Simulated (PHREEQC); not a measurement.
Part of a PHREEQC output (ion-association model, wateq4f.dat) (species under 1e-09 mol/kgw left out):

```
Initial solution 1.

-----------------------------Solution composition------------------------------

	Elements           Molality       Moles

	B                 7.200e-04   7.200e-04
	Cl                1.640e-03   1.640e-03
	Na                3.920e-04   3.920e-04
	S(6)              1.600e-05   1.600e-05
	Zn                8.200e-04   8.200e-04

----------------------------Description of solution----------------------------

                                       pH  =   8.141      Charge balance
                                       pe  =   4.000
                        Activity of water  =   1.000
                 Ionic strength (mol/kgw)  =   2.364e-03
                       Mass of water (kg)  =   1.000e+00
                 Total alkalinity (eq/kg)  =   3.600e-04
                       Temperature (°C)  =  20.00
                  Electrical balance (eq)  =   1.693e-17
 Percent error, 100*(Cat-|An|)/(Cat+|An|)  =   0.00
                               Iterations  =  12
                                  Total H  = 1.110149e+02
                                  Total O  = 5.550875e+01

----------------------------Distribution of species----------------------------

                                               Log       Log       Log    mole V
   Species          Molality    Activity  Molality  Activity     Gamma  cm³/mol

   OH-             9.909e-07   9.391e-07    -6.004    -6.027    -0.023     (0)
   H+              7.596e-09   7.229e-09    -8.119    -8.141    -0.022      0.00
   H2O             5.551e+01   9.999e-01     1.744    -0.000     0.000     18.05
B             7.200e-04
   H3BO3           6.687e-04   6.691e-04    -3.175    -3.175     0.000     (0)
   H2BO3-          5.126e-05   4.854e-05    -4.290    -4.314    -0.024     (0)
Cl            1.640e-03
   Cl-             1.635e-03   1.549e-03    -2.787    -2.810    -0.023     (0)
   ZnOHCl          3.652e-06   3.654e-06    -5.437    -5.437     0.000     (0)
   ZnCl+           1.810e-06   1.716e-06    -5.742    -5.766    -0.023     (0)
   ZnCl2           2.726e-09   2.727e-09    -8.565    -8.564     0.000     (0)
Na            3.920e-04
   Na+             3.920e-04   3.718e-04    -3.407    -3.430    -0.023     (0)
   NaSO4-          2.250e-08   2.136e-08    -7.648    -7.670    -0.023     (0)
S(6)          1.600e-05
   SO4-2           1.460e-05   1.184e-05    -4.836    -4.927    -0.091     (0)
   ZnSO4           1.373e-06   1.374e-06    -5.862    -5.862     0.000     (0)
   NaSO4-          2.250e-08   2.136e-08    -7.648    -7.670    -0.023     (0)
Zn            8.200e-04
   Zn+2            6.331e-04   5.149e-04    -3.199    -3.288    -0.090     (0)
   Zn(OH)2         1.240e-04   1.240e-04    -3.907    -3.906     0.000     (0)
   ZnOH+           5.600e-05   5.310e-05    -4.252    -4.275    -0.023     (0)
   ZnOHCl          3.652e-06   3.654e-06    -5.437    -5.437     0.000     (0)
   ZnCl+           1.810e-06   1.716e-06    -5.742    -5.766    -0.023     (0)
   ZnSO4           1.373e-06   1.374e-06    -5.862    -5.862     0.000     (0)
   Zn(OH)3-        5.722e-08   5.426e-08    -7.242    -7.266    -0.023     (0)
   ZnCl2           2.726e-09   2.727e-09    -8.565    -8.564     0.000     (0)

------------------------------Saturation indices-------------------------------

  Phase               SI** log IAP   log K(293 K,   1 atm)

  Bianchite        -6.45     -8.22   -1.76  ZnSO4:6H2O
  Goslarite        -6.21     -8.22   -2.00  ZnSO4:7H2O
  H2(g)           -24.28    -27.41   -3.13  H2
  H2O(g)           -1.64     -0.00    1.64  H2O
  Halite           -7.81     -6.24    1.57  NaCl
  Mirabilite      -10.43    -11.79   -1.35  Na2SO4:10H2O
  O2(g)           -36.35    -39.20   -2.85  O2
  Thenardite      -11.61    -11.79   -0.17  Na2SO4
  Zincite(c)        1.58     12.99   11.41  ZnO
  Zincosite       -11.47     -8.22    3.25  ZnSO4
  Zn(OH)2-a         0.54     12.99   12.45  Zn(OH)2
  Zn(OH)2-b         1.24     12.99   11.75  Zn(OH)2
  Zn(OH)2-c         0.79     12.99   12.20  Zn(OH)2
  Zn(OH)2-e         1.49     12.99   11.50  Zn(OH)2
  Zn(OH)2-g         1.28     12.99   11.71  Zn(OH)2
  Zn2(OH)2SO4      -2.72      4.78    7.50  Zn2(OH)2SO4
  Zn2(OH)3Cl       -0.16     15.04   15.20  Zn2(OH)3Cl
  Zn3O(SO4)2      -23.23     -3.44   19.80  ZnO:2ZnSO4
  Zn4(OH)6SO4       2.37     30.77   28.40  Zn4(OH)6SO4
  Zn5(OH)8Cl2       4.57     43.07   38.50  Zn5(OH)8Cl2
  ZnCl2           -16.16     -8.91    7.25  ZnCl2
  ZnMetal         -37.51    -11.29   26.22  Zn
  ZnO(a)            1.68     12.99   11.31  ZnO
  ZnSO4:H2O        -7.78     -8.22   -0.44  ZnSO4:H2O

**For a gas, SI = log10(fugacity). Fugacity = pressure * phi / 1 atm.
  For ideal gases, phi = 1.
```

**Question.** What share of the Zn does its main species hold, and what mean charge does dissolved Zn carry?

**Answer.** Zn+2 holds 77 % of the Zn; over all its species the charge per Zn is 1.61.

No solid was allowed to form. Saturation is exceeded, for instance for Zn(OH)2-e, Zn5(OH)8Cl2; the values hold only as long as no solid forms. Rows of some solids may be left out of the saturation table. The pe isn't typed and stays at its default of 4, so the indices of metals, sulfur and redox gases mean little.
